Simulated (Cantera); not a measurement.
Input (Python, Cantera) and output of one run.

```python
import numpy as np
import cantera as ct

gas_names = [...]  # 123 gases of nasa_gas.yaml made of C, H, O, Si
cond_names = """
    C(gr) C6H6(L) C7H8(L) C8H18(L),n-octa H2O(s) H2O(L) Si(cr) Si(L) SiC(b) SiO2(Lqz) SiO2(hqz) SiO2(L)
""".split()


# ... load() reads the species with a 1 bar reference pressure and builds the phases ...
atoms = {
    'HMDSO': {'Si': 2, 'C': 6, 'H': 18, 'O': 1},
    'H2O': {'H': 2, 'O': 1},
}
top_T = {'C(gr)': 4500, 'SiC(b)': 3050}  # K; cautious upper limits of use, not melting points


# ... equilibrate(T, P, feed) seeds the gas with the atoms and calls Mixture.equilibrate('TP', solver="vcs", rtol=1e-11, max_steps=5000) ...
results = []
feed = {'HMDSO': 1, 'H2O': 0.24}  # mol
for P in [5, 13, 36, 98, 260, 710, 1900, 5100, 14000, 37000, 100000]:
    for T in [800, 900, 1000, 1100, 1200, 1300, 1400, 1500, 1600, 1700, 1800]:
        mix = equilibrate(T, P, feed)
        results.append((T, P, feed, dict(zip(mix.species_names, mix.species_moles))))

for T, P, feed, n in results:
    print(f"{T:7g} {P:10.4g}  " + (" + ".join(c for c in cond_names if n.get(c, 0) > 1e-12) or "gas only"))
```

Output:

```
    800          5  C(gr) + SiC(b) + SiO2(Lqz)
    900          5  C(gr) + SiC(b) + SiO2(hqz)
   1000          5  C(gr) + SiC(b) + SiO2(hqz)
   1100          5  C(gr) + SiC(b) + SiO2(hqz)
   1200          5  C(gr) + SiC(b)
   1300          5  C(gr) + SiC(b)
   1400          5  C(gr) + SiC(b)
   1500          5  C(gr) + SiC(b)
   1600          5  C(gr) + SiC(b)
   1700          5  C(gr) + SiC(b)
   1800          5  C(gr) + SiC(b)
    800         13  C(gr) + SiC(b) + SiO2(Lqz)
    900         13  C(gr) + SiC(b) + SiO2(hqz)
   1000         13  C(gr) + SiC(b) + SiO2(hqz)
   1100         13  C(gr) + SiC(b) + SiO2(hqz)
   1200         13  C(gr) + SiC(b)
   1300         13  C(gr) + SiC(b)
   1400         13  C(gr) + SiC(b)
   1500         13  C(gr) + SiC(b)
   1600         13  C(gr) + SiC(b)
   1700         13  C(gr) + SiC(b)
   1800         13  C(gr) + SiC(b)
    800         36  C(gr) + SiC(b) + SiO2(Lqz)
    900         36  C(gr) + SiC(b) + SiO2(hqz)
   1000         36  C(gr) + SiC(b) + SiO2(hqz)
   1100         36  C(gr) + SiC(b) + SiO2(hqz)
   1200         36  C(gr) + SiC(b)
   1300         36  C(gr) + SiC(b)
   1400         36  C(gr) + SiC(b)
   1500         36  C(gr) + SiC(b)
   1600         36  C(gr) + SiC(b)
   1700         36  C(gr) + SiC(b)
   1800         36  C(gr) + SiC(b)
    800         98  C(gr) + SiC(b) + SiO2(Lqz)
    900         98  C(gr) + SiC(b) + SiO2(hqz)
   1000         98  C(gr) + SiC(b) + SiO2(hqz)
   1100         98  C(gr) + SiC(b) + SiO2(hqz)
   1200         98  C(gr) + SiC(b) + SiO2(hqz)
   1300         98  C(gr) + SiC(b)
   1400         98  C(gr) + SiC(b)
   1500         98  C(gr) + SiC(b)
   1600         98  C(gr) + SiC(b)
   1700         98  C(gr) + SiC(b)
   1800         98  C(gr) + SiC(b)
    800        260  C(gr) + SiC(b) + SiO2(Lqz)
    900        260  C(gr) + SiC(b) + SiO2(hqz)
   1000        260  C(gr) + SiC(b) + SiO2(hqz)
   1100        260  C(gr) + SiC(b) + SiO2(hqz)
   1200        260  C(gr) + SiC(b) + SiO2(hqz)
   1300        260  C(gr) + SiC(b)
   1400        260  C(gr) + SiC(b)
   1500        260  C(gr) + SiC(b)
   1600        260  C(gr) + SiC(b)
   1700        260  C(gr) + SiC(b)
   1800        260  C(gr) + SiC(b)
    800        710  C(gr) + SiC(b) + SiO2(Lqz)
    900        710  C(gr) + SiC(b) + SiO2(hqz)
   1000        710  C(gr) + SiC(b) + SiO2(hqz)
   1100        710  C(gr) + SiC(b) + SiO2(hqz)
   1200        710  C(gr) + SiC(b) + SiO2(hqz)
   1300        710  C(gr) + SiC(b) + SiO2(hqz)
   1400        710  C(gr) + SiC(b)
   1500        710  C(gr) + SiC(b)
   1600        710  C(gr) + SiC(b)
   1700        710  C(gr) + SiC(b)
   1800        710  C(gr) + SiC(b)
    800       1900  C(gr) + SiC(b) + SiO2(Lqz)
    900       1900  C(gr) + SiC(b) + SiO2(hqz)
   1000       1900  C(gr) + SiC(b) + SiO2(hqz)
   1100       1900  C(gr) + SiC(b) + SiO2(hqz)
   1200       1900  C(gr) + SiC(b) + SiO2(hqz)
   1300       1900  C(gr) + SiC(b) + SiO2(hqz)
   1400       1900  C(gr) + SiC(b)
   1500       1900  C(gr) + SiC(b)
   1600       1900  C(gr) + SiC(b)
   1700       1900  C(gr) + SiC(b)
   1800       1900  C(gr) + SiC(b)
    800       5100  C(gr) + SiC(b) + SiO2(Lqz)
    900       5100  C(gr) + SiC(b) + SiO2(hqz)
   1000       5100  C(gr) + SiC(b) + SiO2(hqz)
   1100       5100  C(gr) + SiC(b) + SiO2(hqz)
   1200       5100  C(gr) + SiC(b) + SiO2(hqz)
   1300       5100  C(gr) + SiC(b) + SiO2(hqz)
   1400       5100  C(gr) + SiC(b) + SiO2(hqz)
   1500       5100  C(gr) + SiC(b)
   1600       5100  C(gr) + SiC(b)
   1700       5100  C(gr) + SiC(b)
   1800       5100  C(gr) + SiC(b)
    800    1.4e+04  C(gr) + SiC(b) + SiO2(Lqz)
    900    1.4e+04  C(gr) + SiC(b) + SiO2(hqz)
   1000    1.4e+04  C(gr) + SiC(b) + SiO2(hqz)
   1100    1.4e+04  C(gr) + SiC(b) + SiO2(hqz)
   1200    1.4e+04  C(gr) + SiC(b) + SiO2(hqz)
   1300    1.4e+04  C(gr) + SiC(b) + SiO2(hqz)
   1400    1.4e+04  C(gr) + SiC(b) + SiO2(hqz)
   1500    1.4e+04  C(gr) + SiC(b)
   1600    1.4e+04  C(gr) + SiC(b)
   1700    1.4e+04  C(gr) + SiC(b)
   1800    1.4e+04  C(gr) + SiC(b)
    800    3.7e+04  C(gr) + SiC(b) + SiO2(Lqz)
    900    3.7e+04  C(gr) + SiC(b) + SiO2(hqz)
   1000    3.7e+04  C(gr) + SiC(b) + SiO2(hqz)
   1100    3.7e+04  C(gr) + SiC(b) + SiO2(hqz)
   1200    3.7e+04  C(gr) + SiC(b) + SiO2(hqz)
   1300    3.7e+04  C(gr) + SiC(b) + SiO2(hqz)
   1400    3.7e+04  C(gr) + SiC(b) + SiO2(hqz)
   1500    3.7e+04  C(gr) + SiC(b) + SiO2(hqz)
   1600    3.7e+04  C(gr) + SiC(b)
   1700    3.7e+04  C(gr) + SiC(b)
   1800    3.7e+04  C(gr) + SiC(b)
    800      1e+05  C(gr) + SiC(b) + SiO2(Lqz)
    900      1e+05  C(gr) + SiC(b) + SiO2(hqz)
   1000      1e+05  C(gr) + SiC(b) + SiO2(hqz)
   1100      1e+05  C(gr) + SiC(b) + SiO2(hqz)
   1200      1e+05  C(gr) + SiC(b) + SiO2(hqz)
   1300      1e+05  C(gr) + SiC(b) + SiO2(hqz)
   1400      1e+05  C(gr) + SiC(b) + SiO2(hqz)
   1500      1e+05  C(gr) + SiC(b) + SiO2(hqz)
   1600      1e+05  C(gr) + SiC(b) + SiO2(hqz)
   1700      1e+05  C(gr) + SiC(b)
   1800      1e+05  C(gr) + SiC(b)
```

These are equilibrium values from Cantera (NASA tables, ideal gas, pure condensed phases), not measurements of a reactor. The feed counts by its element totals alone. Mutual solubility and eutectic melting of coexisting phases are not modelled. The tables hold silica as quartz up to 1696 K and as liquid above; real silica turns to tridymite and cristobalite and melts near 1996 K. Gases not in the tables: Si(OH)4.
